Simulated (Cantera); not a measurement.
An isothermal, constant-pressure homogeneous reactor starts with C2H6 : O2 : N2 = 0.02 : 0.0038 : 1 (molar parts), at 1550 K and 6.20 bar. Integrator tolerance rtol = 1e-08.

Computed with Cantera and GRI-Mech 3.0 (53 species, 325 reactions). GRI-Mech 3.0 stops at C3 and has no aromatics, soot or wall deposition, so with more carbon than oxygen in the feed, carbon stays in small species such as C2H2 where larger ones or solid carbon would form.

**Question.** What does this change do: 0.0091 parts H2 added?

**Answer.** 
```json
[
 {"quantity": "x(C2H6) at 3.00 s", "before": "7.52e-7 (gas-phase equilibrium 1.46e-7)", "after": "1.01e-6 (gas-phase equilibrium 2.02e-7)"},
 {"quantity": "x(O2) at 3.00 s", "before": "<1e-12 (gas-phase equilibrium <1e-12)", "after": "<1e-12 (gas-phase equilibrium <1e-12)"},
 {"quantity": "x(NO) at 3.00 s", "before": "1.59e-11 (gas-phase equilibrium <1e-12)", "after": "9.46e-12 (gas-phase equilibrium <1e-12)"},
 {"quantity": "x(CH4) at 3.00 s", "before": "0.00256 (gas-phase equilibrium 0.00118)", "after": "0.00322 (gas-phase equilibrium 0.00152)"},
 {"quantity": "x(CH2CO) at 3.00 s", "before": "1.93e-7 (gas-phase equilibrium 5.95e-9)", "after": "1.84e-7 (gas-phase equilibrium 6.35e-9)"}
]
```

**Question.** What does this change do: temperature 1550 to 1375 K?

**Answer.** 
| quantity | before | after |
|---|---|---|
| x(C2H6) at 3.00 s | 7.52e-7 (gas-phase equilibrium 1.46e-7) | 6.05e-6 (gas-phase equilibrium 2.21e-6) |
| x(O2) at 3.00 s | <1e-12 (gas-phase equilibrium <1e-12) | <1e-12 (gas-phase equilibrium <1e-12) |
| x(NO) at 3.00 s | 1.59e-11 (gas-phase equilibrium <1e-12) | <1e-12 (gas-phase equilibrium <1e-12) |
| x(CH4) at 3.00 s | 0.00256 (gas-phase equilibrium 0.00118) | 0.00667 (gas-phase equilibrium 0.00597) |
| x(CH2CO) at 3.00 s | 1.93e-7 (gas-phase equilibrium 5.95e-9) | 1.54e-7 (gas-phase equilibrium 8.46e-9) |
